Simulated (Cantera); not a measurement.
Source: NASA polynomial tables (part measured, part estimated), evaluated in Cantera. Values are per mole of reaction as written; species without (g) are pure solids or liquids, kept so even where they would boil at 1 bar.

Q: Between 300 and 2550 K, where is each reaction favourable under standard conditions?
- 2 CF₄(g) + 2 HF(g) + 5 Cu ⇌ C₂H₂(g) + 5 CuF₂

A: 
- 2 CF₄(g) + 2 HF(g) + 5 Cu ⇌ C₂H₂(g) + 5 CuF₂: ΔG° is 79 kJ at 300 K and 441 kJ at 2550 K; it stays positive (K < 1). ΔH° is 445 kJ and ΔS° 2 J/K at 2550 K.
